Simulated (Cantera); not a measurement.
**Fe2O3 + H2O + N2 (chemical vapour transport)**

A closed system holds: 1 mol Fe2O3, 0.037 mol H2O, a varied amount of N2, equilibrated at 10000 Pa.

These are equilibrium values from Cantera (NASA tables, ideal gas, pure condensed phases), not measurements of a reactor. Candidate condensed phases: Fe, FeO, Fe(OH)2, Fe(OH)3, Fe2O3, Fe3O4, H2O; 27 gas species. Mutual solubility and eutectic melting of coexisting phases are not modelled. Equilibrium is a limit: real reactors are often held back by kinetics, nucleation or transport.

**Question.** Map the stable condensed phases over T = 1048, 1098, 1148, 1198, 1248, 1298, 1348, 1398, 1448, 1498, 1548 K and n(N2) in mol = 0.096, 0.12, 0.16, 0.2, 0.26, 0.34, 0.44, 0.57, 0.73, 0.94, 1.2, 1.6, 2.

**Answer.** 
```
T in K \ n(N2) in mol
         0.096  0.12  0.16   0.2  0.26  0.34  0.44  0.57  0.73  0.94   1.2   1.6     2
   1548      A     A     A     A     A     A     A     A     A     B     B     B     B
   1498      A     A     A     A     A     A     A     A     A     A     A     A     A
   1448      A     A     A     A     A     A     A     A     A     A     A     A     A
   1398      A     A     A     A     A     A     A     A     A     A     A     A     A
   1348      A     A     A     A     A     A     A     A     A     A     A     A     A
   1298      A     A     A     A     A     A     A     A     A     A     A     A     A
   1248      C     C     C     C     C     C     C     A     A     A     A     A     A
   1198      C     C     C     C     C     C     C     C     C     C     C     C     C
   1148      C     C     C     C     C     C     C     C     C     C     C     C     C
   1098      C     C     C     C     C     C     C     C     C     C     C     C     C
   1048      C     C     C     C     C     C     C     C     C     C     C     C     C
```
A: Fe2O3 + Fe3O4; B: Fe3O4; C: Fe2O3.
